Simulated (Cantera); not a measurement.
Source: NASA polynomial tables (part measured, part estimated), evaluated in Cantera. Values are per mole of reaction as written; species without (g) are pure solids or liquids, kept so even where they would boil at 1 bar.

3 HgO → 3 Hg(g) + O₃(g)

```tsv
T (K)	ΔH° (kJ)	ΔS° (J/K)	ΔG° (kJ)	log10 K
750	577.9	513.3	193.0	-13.44
775	576.6	511.4	180.2	-12.14
800	[?]	[?]	[?]	[?]
825	573.7	507.9	154.7	-9.79
850	572.3	506.2	142.0	-8.73
875	570.9	504.5	129.4	-7.72
900	569.4	502.9	116.8	-6.78
925	[?]	[?]	[?]	[?]
950	566.5	499.7	91.7	-5.04
975	565.0	498.2	79.3	-4.25
```

Q: Some entries are withheld; supply them.

A: 
- 800, ΔH° (kJ): 575.1
- 800, ΔS° (J/K): 509.7
- 800, ΔG° (kJ): 167.4
- 800, log10 K: -10.93
- 925, ΔH° (kJ): 567.9
- 925, ΔS° (J/K): 501.3
- 925, ΔG° (kJ): 104.2
- 925, log10 K: -5.89
